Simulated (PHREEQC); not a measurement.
Cooling-tower water

Synthetic water in mg/L, 25 °C, pH 6.32, pe 10.2: Na 177; K 37.3; Ca 193; Mg 20.8; Cl 140; S(6) as SO4 248; Alkalinity as HCO3 683; Br 1.14; Cu(2) 7.2; Ba 2.75; F 5.7; Zn 0.61.

Cl is adjusted to close the charge balance.
Valence states are taken as typed.

The numbers come from PHREEQC with the ion-association model, wateq4f.dat.

* **ionic strength**: 0.0253 mol/kgw

```json
[
 {"species": "HCO3-", "molality": "0.0107", "activity": "0.00922", "log γ": "-0.063"},
 {"species": "CO2", "molality": "0.00987", "activity": "0.00993", "log γ": "0.003"},
 {"species": "Na+", "molality": "0.00764", "activity": "0.00657", "log γ": "-0.065"},
 {"species": "Ca+2", "molality": "0.00403", "activity": "0.00225", "log γ": "-0.253"},
 {"species": "Cl-", "molality": "0.00362", "activity": "0.00309", "log γ": "-0.068"},
 {"species": "SO4-2", "molality": "0.00195", "activity": "0.00108", "log γ": "-0.258"},
 {"species": "K+", "molality": "0.000948", "activity": "0.000811", "log γ": "-0.068"},
 {"species": "Mg+2", "molality": "0.000700", "activity": "0.000396", "log γ": "-0.247"},
 {"species": "CaSO4", "molality": "0.000481", "activity": "0.000483", "log γ": "0.003"},
 {"species": "CaHCO3+", "molality": "0.000305", "activity": "0.000265", "log γ": "-0.062"},
 {"species": "F-", "molality": "0.000286", "activity": "0.000244", "log γ": "-0.069"},
 {"species": "MgSO4", "molality": "9.95e-5", "activity": "0.000100", "log γ": "0.003"}
]
```

No solid was allowed to form. The solution is supersaturated, for example in Barite, Fluorite, so a real one may precipitate; this is no full list. Complexes and solids missing from the database can't appear. The database's zinc carbonate complexes are estimates, stronger than later reviews accept.
